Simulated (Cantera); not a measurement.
Predominance diagram of Ti at 625 K against the partial pressures of N2 and Cl2 (log10, bar). Source: NASA polynomial tables (part measured, part estimated), evaluated in Cantera. Candidates: Ti(α), TiCl2(s), TiCl3(s), TiCl4(l), TiN(s). Only these pure phases compete in this equilibrium. The tables' values for TiCl2 are old estimates. TiN: taken at fixed stoichiometry. Not in the tables: Ti2N.

### Question
Which phase is stable at these pairs, and which metal-bearing vapour leads over it? (-30, -41.4); (-27.5, -41.4); (-5, -62.1); (-20, -62.1); (-35, -20.7); (-27.5, -20.7); (-32.5, -69)

### Answer
```
log p(N2)  log p(Cl2)     phase  chief vapour  log p (bar)
---------  ----------  --------  ------------  -----------
-30             -41.4    TiN(s)         TiCl3        -27.8
-27.5           -41.4    TiN(s)         TiCl3        -29.0
-5              -62.1    TiN(s)            Ti        -52.5
-20             -62.1    TiN(s)            Ti        -45.0
-35             -20.7  TiCl3(s)         TiCl4         -1.7
-27.5           -20.7  TiCl3(s)         TiCl4         -1.7
-32.5             -69    TiN(s)            Ti        -38.8
```
